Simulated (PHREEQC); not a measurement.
Model water analysis in mg/L, 90 °C, pH 3.94, pe 10.9: Na 400; K 24.5; Ca 210; Mg 232; Cl 516; S(6) as SO4 1500; F 0.522; O(0) (dissolved oxygen) 0.381; Al 0.682; Zn 45.2; N(5) as NO3 27.5; Mn(2) 0.413.

Valence states are taken as typed.

The numbers come from PHREEQC with the ion-association model, phreeqc.dat.

**Question.** Give the saturation index SI = log(IAP/K) of Gypsum (CaSO4:2H2O), Halite (NaCl), before anything precipitates. Which could form?

**Answer.** Gypsum -0.48; Halite -5.42. All of them are undersaturated. (pH 3.94.)

Constants without temperature data keep their 25 °C values here. Fluoro complexes past AlF4- and FeF3 are missing from the database.
